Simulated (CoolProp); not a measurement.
The fluid at 306.59 K and 0.284 MPa is throttled through a valve to 0.0924 MPa with no heat exchange. The same conditions are run with several fluids, on thermodynamics alone (safety and materials aside).

The numbers come from the reference Helmholtz-energy equation of state of each fluid (CF3OCH3 (HFE-143m): Akasaka 2012; hydrogen sulfide: Lemmon 2006; nitrous oxide: Lemmon 2006; R1234yf: Lemmon 2022; carbonyl sulfide: Lemmon 2006) in CoolProp.

| fluid | temperature change (K) | final density (kg/m³) |
|---|---|---|
| CF3OCH3 (HFE-143m) | [?] | [?] |
| hydrogen sulfide | -3.1 | 1.26 |
| nitrous oxide | [?] | [?] |
| R1234yf | [?] | [?] |
| carbonyl sulfide | [?] | [?] |

Problem. Fill in the missing entries.

Solution. 
- CF3OCH3 (HFE-143m), temperature change (K): -4.4
- CF3OCH3 (HFE-143m), final density (kg/m³): 3.76
- nitrous oxide, temperature change (K): -2.0
- nitrous oxide, final density (kg/m³): 1.61
- R1234yf, temperature change (K): -3.3
- R1234yf, final density (kg/m³): 4.26
- carbonyl sulfide, temperature change (K): -3.7
- carbonyl sulfide, final density (kg/m³): 2.23
